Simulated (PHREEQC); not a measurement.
Part of a PHREEQC output (ion-association model, phreeqc.dat) (species under 1e-09 mol/kgw left out):

```
Initial solution 1.

-----------------------------Solution composition------------------------------

	Elements           Molality       Moles

	Cl                1.100e-02   1.100e-02
	F                 4.100e-02   4.100e-02
	Si                6.100e-05   6.100e-05

----------------------------Description of solution----------------------------

                                       pH  =   1.906      Charge balance
                                       pe  =   4.000
    Specific Conductance (µS/cm,  25°C)  = 5319
                        Density (g/cm³)  =   0.99759
                               Volume (L)  =   1.00364
                        Activity of water  =   0.999
                 Ionic strength (mol/kgw)  =   1.381e-02
                       Mass of water (kg)  =   1.000e+00
                 Total alkalinity (eq/kg)  =  -5.200e-02
                       Temperature (°C)  =  25.00
                  Electrical balance (eq)  =  -1.871e-16
 Percent error, 100*(Cat-|An|)/(Cat+|An|)  =  -0.00
                               Iterations  =  12
                                  Total H  = 1.110642e+02
                                  Total O  = 5.550622e+01

----------------------------Distribution of species----------------------------

                                               Log       Log       Log    mole V
   Species          Molality    Activity  Molality  Activity     Gamma  cm³/mol

   H+              1.375e-02   1.241e-02    -1.862    -1.906    -0.044      0.00
   H2O             5.551e+01   9.989e-01     1.744    -0.000     0.000     18.07
Cl            1.100e-02
   Cl-             1.100e-02   9.751e-03    -1.959    -2.011    -0.052     18.16
F             4.100e-02
   HF              3.768e-02   3.780e-02    -1.424    -1.423     0.001     12.50
   F-              2.294e-03   2.031e-03    -2.639    -2.692    -0.053     -1.23
   HF2-            3.316e-04   2.945e-04    -3.479    -3.531    -0.052     22.14
   SiF6-2          6.100e-05   3.840e-05    -4.215    -4.416    -0.201     42.90
Si            6.100e-05
   SiF6-2          6.100e-05   3.840e-05    -4.215    -4.416    -0.201     42.90

------------------------------Saturation indices-------------------------------

  Phase               SI** log IAP   log K(298 K,   1 atm)

  Chalcedony       -7.27    -10.82   -3.55  SiO2
  H2(g)           -11.86    -14.96   -3.10  H2
  H2O(g)           -1.50     -0.00    1.50  H2O
  O2(g)           -59.56    -62.46   -2.89  O2
  Quartz           -6.84    -10.82   -3.98  SiO2
  SiO2(a)          -8.11    -10.82   -2.71  SiO2

**For a gas, SI = log10(fugacity). Fugacity = pressure * phi / 1 atm.
  For ideal gases, phi = 1.
```

**Question.** What share of the F does its main species hold, and what mean charge does dissolved F carry?

**Answer.** HF holds 92 % of the F; over all its species the charge per F is -0.07.

Precipitation was switched off in this run. SiF6-2 is the database's only silicon fluoride. Rows of some solids may be left out of the saturation table. The pe isn't typed and stays at its default of 4, so the indices of metals, sulfur and redox gases mean little.
